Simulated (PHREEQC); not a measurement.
PHREEQC input (ion-association model, wateq4f.dat):

```
SOLUTION 1
  temp 25
  units mol/kgw
  pH 7 charge
  Cl 0.04
  Mg 0.042
  C(4) 0.1
  Na 0.1
  S(6) 0.022
END
```

Output:

```
Initial solution 1.

-----------------------------Solution composition------------------------------

	Elements           Molality       Moles

	C(4)              1.000e-01   1.000e-01
	Cl                4.000e-02   4.000e-02
	Mg                4.200e-02   4.200e-02
	Na                1.000e-01   1.000e-01
	S(6)              2.200e-02   2.200e-02

----------------------------Description of solution----------------------------

                                       pH  =   7.779      Charge balance
                                       pe  =   4.000
                        Activity of water  =   0.995
                 Ionic strength (mol/kgw)  =   1.913e-01
                       Mass of water (kg)  =   1.000e+00
                 Total alkalinity (eq/kg)  =   1.000e-01
                       Total CO2 (mol/kg)  =   1.000e-01
                       Temperature (°C)  =  25.00
                  Electrical balance (eq)  =  -1.563e-14
 Percent error, 100*(Cat-|An|)/(Cat+|An|)  =  -0.00
                               Iterations  =  10
                                  Total H  = 1.111079e+02
                                  Total O  = 5.589195e+01

----------------------------Distribution of species----------------------------

                                               Log       Log       Log    mole V
   Species          Molality    Activity  Molality  Activity     Gamma  cm³/mol

   OH-             8.432e-07   5.991e-07    -6.074    -6.223    -0.148     (0)
   H+              2.081e-08   1.663e-08    -7.682    -7.779    -0.097      0.00
   H2O             5.551e+01   9.952e-01     1.744    -0.002     0.000     18.07
C(4)          1.000e-01
   HCO3-           8.432e-02   6.314e-02    -1.074    -1.200    -0.126     (0)
   MgHCO3+         8.722e-03   6.294e-03    -2.059    -2.201    -0.142     (0)
   NaHCO3          2.419e-03   2.528e-03    -2.616    -2.597     0.019     (0)
   CO2             2.270e-03   2.372e-03    -2.644    -2.625     0.019     (0)
   MgCO3           1.385e-03   1.448e-03    -2.858    -2.839     0.019     (0)
   CO3-2           5.663e-04   1.781e-04    -3.247    -3.749    -0.502     (0)
   NaCO3-          3.152e-04   2.360e-04    -3.501    -3.627    -0.126     (0)
Cl            4.000e-02
   Cl-             4.000e-02   2.861e-02    -1.398    -1.544    -0.146     (0)
H(0)          3.747e-27
   H2              1.873e-27   1.958e-27   -26.727   -26.708     0.019     (0)
Mg            4.200e-02
   Mg+2            2.458e-02   8.519e-03    -1.609    -2.070    -0.460     (0)
   MgHCO3+         8.722e-03   6.294e-03    -2.059    -2.201    -0.142     (0)
   MgSO4           7.309e-03   7.638e-03    -2.136    -2.117     0.019     (0)
   MgCO3           1.385e-03   1.448e-03    -2.858    -2.839     0.019     (0)
   MgOH+           2.414e-06   1.851e-06    -5.617    -5.733    -0.115     (0)
Na            1.000e-01
   Na+             9.544e-02   7.119e-02    -1.020    -1.148    -0.127     (0)
   NaHCO3          2.419e-03   2.528e-03    -2.616    -2.597     0.019     (0)
   NaSO4-          1.822e-03   1.365e-03    -2.739    -2.865    -0.126     (0)
   NaCO3-          3.152e-04   2.360e-04    -3.501    -3.627    -0.126     (0)
O(0)          2.061e-39
   O2              1.031e-39   1.077e-39   -38.987   -38.968     0.019     (0)
S(6)          2.200e-02
   SO4-2           1.287e-02   3.825e-03    -1.890    -2.417    -0.527     (0)
   MgSO4           7.309e-03   7.638e-03    -2.136    -2.117     0.019     (0)
   NaSO4-          1.822e-03   1.365e-03    -2.739    -2.865    -0.126     (0)
   HSO4-           8.448e-09   6.184e-09    -8.073    -8.209    -0.135     (0)

------------------------------Saturation indices-------------------------------

  Phase               SI** log IAP   log K(298 K,   1 atm)

  Brucite          -3.36     13.48   16.84  Mg(OH)2
  CO2(g)           -1.16     -2.62   -1.47  CO2
  Epsomite         -2.36     -4.50   -2.14  MgSO4:7H2O
  H2(g)           -23.56    -26.71   -3.15  H2
  H2O(g)           -1.51     -0.00    1.51  H2O
  Halite           -4.27     -2.69    1.58  NaCl
  Magnesite         2.21     -5.82   -8.03  MgCO3
  Mirabilite       -3.62     -4.73   -1.11  Na2SO4:10H2O
  Nahcolite        -1.80     -2.35   -0.55  NaHCO3
  Natron           -4.75     -6.07   -1.31  Na2CO3:10H2O
  O2(g)           -36.08    -38.97   -2.89  O2
  Thenardite       -4.53     -4.71   -0.18  Na2SO4
  Thermonatrite    -6.17     -6.05    0.12  Na2CO3:H2O
  Trona            -7.60     -8.40   -0.80  NaHCO3:Na2CO3:2H2O

**For a gas, SI = log10(fugacity). Fugacity = pressure * phi / 1 atm.
  For ideal gases, phi = 1.
```

This is a speciation only: nothing precipitates in the calculation. The solution is supersaturated, for example in Magnesite (slow to form), so a real one may precipitate; this is no full list. Rows of some solids may be left out of the saturation table. The pe isn't typed and stays at its default of 4, so the indices of metals, sulfur and redox gases mean little.
